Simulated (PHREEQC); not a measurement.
PHREEQC input (ion-association model, phreeqc.dat):

```
SOLUTION 1
  temp 5
  units mol/kgw
  pH 7 charge
  Na 0.03
  B 7.5e-05
  P 0.0065
  K 0.0195
  C(4) 1 CO2(g) 0
END
```

Output:

```
Initial solution 1.

-----------------------------Solution composition------------------------------

	Elements           Molality       Moles

	B                 7.500e-05   7.500e-05
	C(4)              1.052e-01   1.052e-01  Equilibrium with CO2(g)
	K                 1.950e-02   1.950e-02
	Na                3.000e-02   3.000e-02
	P                 6.500e-03   6.500e-03

----------------------------Description of solution----------------------------

                                       pH  =   6.251      Charge balance
                                       pe  =   4.000
    Specific Conductance (µS/cm,   5°C)  = 2564
                        Density (g/cm³)  =   1.00405
                               Volume (L)  =   1.00337
                        Activity of water  =   0.997
                 Ionic strength (mol/kgw)  =   4.988e-02
                       Mass of water (kg)  =   1.000e+00
                 Total alkalinity (eq/kg)  =   4.300e-02
                       Total CO2 (mol/kg)  =   1.052e-01
                       Temperature (°C)  =   5.00
                  Electrical balance (eq)  =   8.046e-16
 Percent error, 100*(Cat-|An|)/(Cat+|An|)  =   0.00
                               Iterations  =  10
                                  Total H  = 1.110667e+02
                                  Total O  = 5.578479e+01

----------------------------Distribution of species----------------------------

                                               Log       Log       Log    mole V
   Species          Molality    Activity  Molality  Activity     Gamma  cm³/mol

   H+              6.543e-07   5.611e-07    -6.184    -6.251    -0.067      0.00
   OH-             4.057e-09   3.313e-09    -8.392    -8.480    -0.088     -5.31
   H2O             5.551e+01   9.973e-01     1.744    -0.001     0.000     18.02
B             7.500e-05
   H3BO3           7.494e-05   7.580e-05    -4.125    -4.120     0.005     37.15
   H2BO3-          6.361e-08   5.257e-08    -7.196    -7.279    -0.083     (0)
C(4)          1.052e-01
   CO2             6.310e-02   6.383e-02    -1.200    -1.195     0.005     33.37
   HCO3-           4.147e-02   3.455e-02    -1.382    -1.462    -0.079     22.66
   NaHCO3          5.298e-04   5.360e-04    -3.276    -3.271     0.005      1.80
   (CO2)2          3.521e-05   3.561e-05    -4.453    -4.448     0.005     66.74
   CO3-2           3.565e-06   1.718e-06    -5.448    -5.765    -0.317     -7.94
   NaCO3-          3.208e-07   2.651e-07    -6.494    -6.577    -0.083     -3.74
H(0)          5.455e-24
   H2              2.728e-24   2.759e-24   -23.564   -23.559     0.005     28.63
K             1.950e-02
   K+              1.948e-02   1.594e-02    -1.710    -1.798    -0.087      8.25
   KHPO4-          1.680e-05   1.399e-05    -4.775    -4.854    -0.079     40.17
Na            3.000e-02
   Na+             2.944e-02   2.443e-02    -1.531    -1.612    -0.081     -2.66
   NaHCO3          5.298e-04   5.360e-04    -3.276    -3.271     0.005      1.80
   NaHPO4-         2.575e-05   2.145e-05    -4.589    -4.669    -0.079     36.66
   NaCO3-          3.208e-07   2.651e-07    -6.494    -6.577    -0.083     -3.74
   NaOH            8.001e-21   8.094e-21   -20.097   -20.092     0.005     (0)
O(0)          0.000e+00
   O2              0.000e+00   0.000e+00   -52.188   -52.183     0.005     28.29
P             6.500e-03
   H2PO4-          5.508e-03   4.589e-03    -2.259    -2.338    -0.079     33.80
   HPO4-2          9.492e-04   4.503e-04    -3.023    -3.347    -0.324      7.61
   NaHPO4-         2.575e-05   2.145e-05    -4.589    -4.669    -0.079     36.66
   KHPO4-          1.680e-05   1.399e-05    -4.775    -4.854    -0.079     40.17
   H3PO4           2.903e-07   2.936e-07    -6.537    -6.532     0.005     45.90
   PO4-3           1.387e-09   2.357e-10    -8.858    -9.628    -0.770    -20.43

------------------------------Saturation indices-------------------------------

  Phase               SI** log IAP   log K(278 K,   1 atm)

  CO2(g)           -0.00     -1.19   -1.19  CO2	 Pressure   1.0 atm, phi 0.993
  H2(g)           -20.52    -23.56   -3.03  H2
  H2O(g)           -2.06     -0.00    2.06  H2O
  O2(g)           -49.47    -52.18   -2.71  O2

**For a gas, SI = log10(fugacity). Fugacity = pressure * phi / 1 atm.
  For ideal gases, phi = 1.
```

Precipitation was switched off in this run. Species that the database lacks are ignored. At this temperature some constants are extrapolated from 25 °C, and those without enthalpy data are left unchanged. Rows of some solids may be left out of the saturation table. The pe isn't typed and stays at its default of 4, so the indices of metals, sulfur and redox gases mean little. Solids whose constants lack an enthalpy keep their 25 °C log K in the table.
